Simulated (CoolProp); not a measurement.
The fluid at 293.15 K and 1.17 MPa flows at 22 m/s in a round tube of 25 mm bore and 15 µm roughness, fully developed (64/Re and Nu = 3.66 if laminar; Colebrook and Gnielinski if turbulent). The same conditions are run with several fluids, on thermodynamics alone (safety and materials aside).

Computed with CoolProp (reference Helmholtz-energy equation of state of each fluid (R1234yf: Lemmon 2022; R11: Jacobsen 1992; o-xylene: Zhou 2012; n-heptane: Span 2003; isobutane: Bücker 2006)).

Question: Rank R1234yf, R11, o-xylene, n-heptane, isobutane by Reynolds number, highest first.

Answer: R1234yf (3910000), isobutane (1900000), R11 (1780000), n-heptane (903000), o-xylene (592000)

| fluid | Darcy friction factor | pressure drop (Pa/m) | heat-transfer coefficient (W/(m² K)) | mass flow (kg/h) |
|---|---|---|---|---|
| R1234yf | 0.0175 | 189000 | 42700 | 43300 |
| R11 | 0.0177 | 255000 | 31000 | 58000 |
| o-xylene | 0.0181 | 155000 | 22900 | 34200 |
| n-heptane | 0.0179 | 119000 | 27800 | 26600 |
| isobutane | 0.0176 | 95400 | 33000 | 21700 |

Transport values come from each fluid's own correlations; those of R1234yf, R11 are estimates that may be off by 10 % or more.
